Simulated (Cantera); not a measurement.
Standard-state values (1 bar) from the NASA 1993 polynomials, evaluated with Cantera. Values are per mole of reaction as written; species without (g) are pure solids or liquids, kept so even where they would boil at 1 bar.

Task: Between 300 and 1598 K, where is each reaction favourable under standard conditions?
- 4 Fe2O3 + FeCl2(g) → 3 Fe3O4 + 2 Cl(g)

Result: 
- 4 Fe2O3 + FeCl2(g) → 3 Fe3O4 + 2 Cl(g): ΔG° is 289 kJ at 300 K and 88 kJ at 1598 K; it stays positive (K < 1). ΔH° is 357 kJ and ΔS° 168 J/K at 1598 K.
